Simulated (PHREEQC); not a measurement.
PHREEQC input (ion-association model, phreeqc.dat):

```
SOLUTION 1
  temp 74
  units mmol/kgw
  pH 7 charge
  F 30.8
  K 3.8
  Si 0.59
  C(4) 1 CO2(g) -3.4
END
```

Output (species under 1e-10 mol/kgw left out):

```
Initial solution 1.

-----------------------------Solution composition------------------------------

	Elements           Molality       Moles

	C(4)              5.387e-06   5.387e-06  Equilibrium with CO2(g)
	F                 3.080e-02   3.080e-02
	K                 3.800e-03   3.800e-03
	Si                5.900e-04   5.900e-04

----------------------------Description of solution----------------------------

                                       pH  =   2.797      Charge balance
                                       pe  =   4.000
    Specific Conductance (µS/cm,  74°C)  = 2410
                        Density (g/cm³)  =   0.97583
                               Volume (L)  =   1.02556
                        Activity of water  =   0.999
                 Ionic strength (mol/kgw)  =   6.121e-03
                       Mass of water (kg)  =   1.000e+00
                 Total alkalinity (eq/kg)  =  -2.700e-02
                       Total CO2 (mol/kg)  =   5.387e-06
                       Temperature (°C)  =  74.00
                  Electrical balance (eq)  =  -4.703e-13
 Percent error, 100*(Cat-|An|)/(Cat+|An|)  =  -0.00
                               Iterations  =  10
                                  Total H  = 1.110371e+02
                                  Total O  = 5.550623e+01

----------------------------Distribution of species----------------------------

                                               Log       Log       Log    mole V
   Species          Molality    Activity  Molality  Activity     Gamma  cm³/mol

   H+              1.732e-03   1.595e-03    -2.762    -2.797    -0.036      0.00
   OH-             1.346e-10   1.227e-10    -9.871    -9.911    -0.040     -4.32
   H2O             5.551e+01   9.994e-01     1.744    -0.000     0.000     18.47
C(4)          5.387e-06
   CO2             5.385e-06   5.393e-06    -5.269    -5.268     0.001     37.01
   HCO3-           1.771e-09   1.621e-09    -8.752    -8.790    -0.039     25.72
F             3.080e-02
   HF              2.252e-02   2.256e-02    -1.647    -1.647     0.001     13.81
   F-              3.965e-03   3.613e-03    -2.402    -2.442    -0.040     -2.30
   SiF6-2          5.891e-04   4.116e-04    -3.230    -3.386    -0.156     42.56
   HF2-            3.883e-04   3.543e-04    -3.411    -3.451    -0.040     22.48
K             3.800e-03
   K+              3.800e-03   3.464e-03    -2.420    -2.460    -0.040      9.94
Si            5.900e-04
   SiF6-2          5.891e-04   4.116e-04    -3.230    -3.386    -0.156     42.56
   H4SiO4          9.045e-07   9.057e-07    -6.044    -6.043     0.001     49.56

------------------------------Saturation indices-------------------------------

  Phase               SI** log IAP   log K(347 K,   1 atm)

  Chalcedony       -2.98     -6.04   -3.06  SiO2
  CO2(g)           -3.40     -5.27   -1.87  CO2	 Pressure   0.0 atm, phi 1.000
  H2(g)           -13.79    -16.93   -3.13  H2
  H2O(g)           -0.44     -0.00    0.44  H2O
  O2(g)           -41.85    -44.95   -3.10  O2
  Quartz           -2.68     -6.04   -3.36  SiO2
  SiO2(a)          -3.68     -6.04   -2.37  SiO2

**For a gas, SI = log10(fugacity). Fugacity = pressure * phi / 1 atm.
  For ideal gases, phi = 1.
```

No solid was allowed to form. Constants without temperature data keep their 25 °C values here. SiF6-2 is the database's only silicon fluoride. Rows of some solids may be left out of the saturation table. The pe isn't typed and stays at its default of 4, so the indices of metals, sulfur and redox gases mean little. The printed conductance leaves out ions that have no diffusion coefficient in the database. Solids whose constants lack an enthalpy keep their 25 °C log K in the table.
